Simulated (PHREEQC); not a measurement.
0.25 g of hydrous ferric oxide (600 m²/g; 0.2 weak and 0.005 strong sites per Fe, Dzombak-Morel constants, diffuse double layer) in 1 kg of water with 0.001 mol/kgw of an inert sodium salt and 0.0011 mol CdCl2, at 25 °C; the pH is set by adding NaOH or the inert anion's acid. Oxygen is held at 0.21 atm. CO2 from the air is kept out. Precipitation was switched off in this run.

Base run: PHREEQC, ion-association model, wateq4f.dat. Each further column changes one thing. The table gives surface charge σ (C/m²).

```json
[
 {"pH": "4", "base": "0.173", "background salt from 0.001 to 0.0001 mol/kgw": "0.162", "oxide from 0.25 to 1.2 g/kgw": "0.179", "0.0013 mol/kgw CuSO4 added": "0.024"},
 {"pH": "4.5", "base": "0.123", "background salt from 0.001 to 0.0001 mol/kgw": "0.114", "oxide from 0.25 to 1.2 g/kgw": "0.127", "0.0013 mol/kgw CuSO4 added": "0.024"},
 {"pH": "5.5", "base": "0.056", "background salt from 0.001 to 0.0001 mol/kgw": "0.051", "oxide from 0.25 to 1.2 g/kgw": "0.056", "0.0013 mol/kgw CuSO4 added": "0.032"},
 {"pH": "6", "base": "0.036", "background salt from 0.001 to 0.0001 mol/kgw": "0.032", "oxide from 0.25 to 1.2 g/kgw": "0.036", "0.0013 mol/kgw CuSO4 added": "…"},
 {"pH": "7", "base": "0.018", "background salt from 0.001 to 0.0001 mol/kgw": "0.016", "oxide from 0.25 to 1.2 g/kgw": "0.016", "0.0013 mol/kgw CuSO4 added": "0.045"},
 {"pH": "7.5", "base": "0.017", "background salt from 0.001 to 0.0001 mol/kgw": "0.015", "oxide from 0.25 to 1.2 g/kgw": "0.013", "0.0013 mol/kgw CuSO4 added": "0.042"},
 {"pH": "8.5", "base": "0.016", "background salt from 0.001 to 0.0001 mol/kgw": "0.014", "oxide from 0.25 to 1.2 g/kgw": "…", "0.0013 mol/kgw CuSO4 added": "0.028"},
 {"pH": "9", "base": "0.016", "background salt from 0.001 to 0.0001 mol/kgw": "0.014", "oxide from 0.25 to 1.2 g/kgw": "0.002", "0.0013 mol/kgw CuSO4 added": "0.023"},
 {"pH": "10", "base": "0.012", "background salt from 0.001 to 0.0001 mol/kgw": "0.011", "oxide from 0.25 to 1.2 g/kgw": "-0.006", "0.0013 mol/kgw CuSO4 added": "0.017"},
 {"pH": "10.5", "base": "0.009", "background salt from 0.001 to 0.0001 mol/kgw": "…", "oxide from 0.25 to 1.2 g/kgw": "-0.012", "0.0013 mol/kgw CuSO4 added": "0.013"},
 {"pH": "11.5", "base": "0.001", "background salt from 0.001 to 0.0001 mol/kgw": "0.001", "oxide from 0.25 to 1.2 g/kgw": "-0.040", "0.0013 mol/kgw CuSO4 added": "0.002"},
 {"pH": "12", "base": "-0.006", "background salt from 0.001 to 0.0001 mol/kgw": "-0.006", "oxide from 0.25 to 1.2 g/kgw": "-0.062", "0.0013 mol/kgw CuSO4 added": "-0.007"}
]
```

Question: Complete the blanks.

Answer: 
- 6, 0.0013 mol/kgw CuSO4 added: 0.039
- 8.5, oxide from 0.25 to 1.2 g/kgw: 0.005
- 10.5, background salt from 0.001 to 0.0001 mol/kgw: 0.008

In at least one series the solution becomes supersaturated in solids that the run did not let form, among them Cd(OH)2, CdOHCl. The database's constant for dissolved Cu(OH)2 is higher than later reviews accept.
